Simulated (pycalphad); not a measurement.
**Phase fractions of Ti-34.1Si (at.%)**

Computed with pycalphad from the COST 507 light-alloy database (1999), at 1 atm. The database dates from 1999; later assessments differ in places, in temperatures and in the compounds included. Amounts are mole fractions of atoms. Kinetics are ignored, which matters at the lower temperatures.

| T (°C) | LIQUID | SI3TI5 | BCC_A2 | SITI3 |
|---|---|---|---|---|
| 2127 | 1.000 | - | - | - |
| 2027 | 0.455 | 0.545 | - | - |
| 1927 | 0.298 | 0.702 | - | - |
| 1827 | 0.226 | 0.774 | - | - |
| 1727 | 0.180 | 0.820 | - | - |
| 1627 | 0.145 | 0.855 | - | - |
| 1527 | 0.115 | 0.885 | - | - |
| 1427 | 0.089 | 0.911 | - | - |
| 1327 | - | ? | ? | - |
| 1227 | - | ? | ? | - |
| 1127 | - | 0.821 | - | 0.179 |
| 1027 | - | 0.796 | - | 0.204 |
| 927 | - | 0.776 | - | 0.224 |
| 827 | - | 0.760 | - | 0.240 |
| 727 | - | 0.748 | - | 0.252 |
| 627 | - | 0.740 | - | 0.260 |
| 527 | - | 0.734 | - | 0.266 |
| 427 | - | 0.731 | - | 0.269 |
| 327 | - | 0.729 | - | 0.271 |
| 227 | - | 0.728 | - | 0.272 |

Task: Some entries are withheld; supply them.

Result: 
- 1327, SI3TI5: 0.950
- 1327, BCC_A2: 0.050
- 1227, SI3TI5: 0.946
- 1227, BCC_A2: 0.054

Database names, with the compositions (at.%) that they take in these runs: SI3TI5: Ti 63 Si 36; SITI3: Ti 75 Si 25. BCC_A2 is bcc.
